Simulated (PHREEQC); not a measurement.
PHREEQC input (ion-association model, phreeqc.dat):

```
SOLUTION 1
  temp 15
  units mol/kgw
  pH 7 charge
  F 0.49162
  N(-3) 0.24164
  Si 0.00082
  S(6) 0.022
END
```

Output (species under 1e-12 mol/kgw left out):

```
Initial solution 1.

-----------------------------Solution composition------------------------------

	Elements           Molality       Moles

	F                 4.916e-01   4.916e-01
	N(-3)             2.416e-01   2.416e-01
	S(6)              2.200e-02   2.200e-02
	Si                8.200e-04   8.200e-04

----------------------------Description of solution----------------------------

                                       pH  =   2.672      Charge balance
                                       pe  =   4.000
    Specific Conductance (µS/cm,  15°C)  = 15889
                        Density (g/cm³)  =   1.00631
                               Volume (L)  =   1.00976
                        Activity of water  =   0.989
                 Ionic strength (mol/kgw)  =   2.484e-01
                       Mass of water (kg)  =   1.000e+00
                 Total alkalinity (eq/kg)  =  -2.940e-01
                       Temperature (°C)  =  15.00
                  Electrical balance (eq)  =   6.288e-18
 Percent error, 100*(Cat-|An|)/(Cat+|An|)  =   0.00
                               Iterations  =  12
                                  Total H  = 1.122697e+02
                                  Total O  = 5.559422e+01

----------------------------Distribution of species----------------------------

                                               Log       Log       Log    mole V
   Species          Molality    Activity  Molality  Activity     Gamma  cm³/mol

   H+              2.689e-03   2.129e-03    -2.570    -2.672    -0.101      0.00
   OH-             3.040e-12   2.107e-12   -11.517   -11.676    -0.159     -3.95
   H2O             5.551e+01   9.887e-01     1.744    -0.005     0.000     18.03
F             4.916e-01
   HF              2.045e-01   2.166e-01    -0.689    -0.664     0.025     11.97
   F-              1.167e-01   8.089e-02    -0.933    -1.092    -0.159     -1.10
   HF2-            8.274e-02   6.141e-02    -1.082    -1.212    -0.129     21.89
   SiF6-2          8.200e-04   2.305e-04    -3.086    -3.637    -0.551     43.38
N(-3)         2.416e-01
   NH4+            2.326e-01   1.545e-01    -0.633    -0.811    -0.178     17.89
   NH4SO4-         9.011e-03   6.688e-03    -2.045    -2.175    -0.129     35.47
   NH3             1.879e-08   1.990e-08    -7.726    -7.701     0.025     23.89
S(6)          2.200e-02
   SO4-2           1.223e-02   3.360e-03    -1.913    -2.474    -0.561     14.49
   NH4SO4-         9.011e-03   6.688e-03    -2.045    -2.175    -0.129     35.47
   HSO4-           7.603e-04   5.643e-04    -3.119    -3.248    -0.129     39.84
Si            8.200e-04
   SiF6-2          8.200e-04   2.305e-04    -3.086    -3.637    -0.551     43.38

------------------------------Saturation indices-------------------------------

  Phase               SI** log IAP   log K(288 K,   1 atm)

  Chalcedony      -13.33    -17.00   -3.67  SiO2
  H2(g)           -13.38    -16.45   -3.07  H2
  H2O(g)           -1.77     -0.00    1.77  H2O
  NH3(g)           -9.71     -7.70    2.01  NH3
  O2(g)           -60.02    -62.83   -2.81  O2
  Quartz          -12.87    -17.00   -4.13  SiO2
  SiO2(a)         -14.20    -17.00   -2.80  SiO2

**For a gas, SI = log10(fugacity). Fugacity = pressure * phi / 1 atm.
  For ideal gases, phi = 1.
```

No solid was allowed to form. Species that the database lacks are ignored. SiF6-2 is the database's only silicon fluoride. Rows of some solids may be left out of the saturation table. The pe isn't typed and stays at its default of 4, so the indices of metals, sulfur and redox gases mean little. The printed conductance leaves out ions that have no diffusion coefficient in the database. Solids whose constants lack an enthalpy keep their 25 °C log K in the table.
